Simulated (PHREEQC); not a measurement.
PHREEQC input (ion-association model, wateq4f.dat):

```
SOLUTION_MASTER_SPECIES
  Tma  Tma+  0  Tma  74.145  # tetramethylammonium, taken as a free cation
SOLUTION_SPECIES
  Tma+ = Tma+
    -log_k 0
    -gamma 4.0 0
SOLUTION 1
  temp 25
  units mol/kgw
  pH 7 charge
  F 0.292
  Tma 0.111
  Si 0.019
  N(-3) 0.038
END
```

Output (species under 1e-10 mol/kgw left out):

```
Initial solution 1.

-----------------------------Solution composition------------------------------

	Elements           Molality       Moles

	F                 2.920e-01   2.920e-01
	N(-3)             3.800e-02   3.800e-02
	Si                1.900e-02   1.900e-02
	Tma               1.110e-01   1.110e-01

----------------------------Description of solution----------------------------

                                       pH  =   3.381      Charge balance
                                       pe  =   4.000
                        Activity of water  =   0.994
                 Ionic strength (mol/kgw)  =   1.685e-01
                       Mass of water (kg)  =   1.000e+00
                 Total alkalinity (eq/kg)  =  -1.430e-01
                       Temperature (°C)  =  25.00
                  Electrical balance (eq)  =  -8.488e-14
 Percent error, 100*(Cat-|An|)/(Cat+|An|)  =  -0.00
                               Iterations  =  12
                                  Total H  = 1.112314e+02
                                  Total O  = 5.550622e+01

----------------------------Distribution of species----------------------------

                                               Log       Log       Log    mole V
   Species          Molality    Activity  Molality  Activity     Gamma  cm³/mol

   H+              5.172e-04   4.160e-04    -3.286    -3.381    -0.095      0.00
   H2O             5.551e+01   9.945e-01     1.744    -0.002     0.000     18.07
F             2.920e-01
   F-              9.571e-02   6.898e-02    -1.019    -1.161    -0.142     (0)
   HF              4.139e-02   4.303e-02    -1.383    -1.366     0.017     (0)
   SiF6-2          1.900e-02   6.005e-03    -1.721    -2.221    -0.500     (0)
   HF2-            1.580e-02   1.139e-02    -1.801    -1.943    -0.142     (0)
   H2F2            4.642e-03   4.826e-03    -2.333    -2.316     0.017     (0)
N(-3)         3.800e-02
   NH4+            3.800e-02   2.865e-02    -1.420    -1.543    -0.123     (0)
   NH3             3.925e-08   3.925e-08    -7.406    -7.406     0.000     (0)
Si            1.900e-02
   SiF6-2          1.900e-02   6.005e-03    -1.721    -2.221    -0.500     (0)
Tma           1.110e-01
   Tma+            1.110e-01   8.115e-02    -0.955    -1.091    -0.136     (0)

------------------------------Saturation indices-------------------------------

  Phase               SI** log IAP   log K(298 K,   1 atm)

  Chalcedony       -8.36    -11.91   -3.55  SiO2
  Cristobalite     -8.33    -11.91   -3.59  SiO2
  H2(g)           -14.76    -17.91   -3.15  H2
  H2O(g)           -1.51     -0.00    1.51  H2O
  NH3(g)           -9.18     -7.41    1.77  NH3
  O2(g)           -53.67    -56.56   -2.89  O2
  Quartz           -7.93    -11.91   -3.98  SiO2
  Silicagel        -8.90    -11.91   -3.02  SiO2
  SiO2(a)          -9.20    -11.91   -2.71  SiO2

**For a gas, SI = log10(fugacity). Fugacity = pressure * phi / 1 atm.
  For ideal gases, phi = 1.
```

This is a speciation only: nothing precipitates in the calculation. Complexes and solids missing from the database can't appear. (CH3)4N+ isn't in the database: it is added as a free cation with an ion size of 4 Å. SiF6-2 is the database's only silicon fluoride. Rows of some solids may be left out of the saturation table. The pe isn't typed and stays at its default of 4, so the indices of metals, sulfur and redox gases mean little.
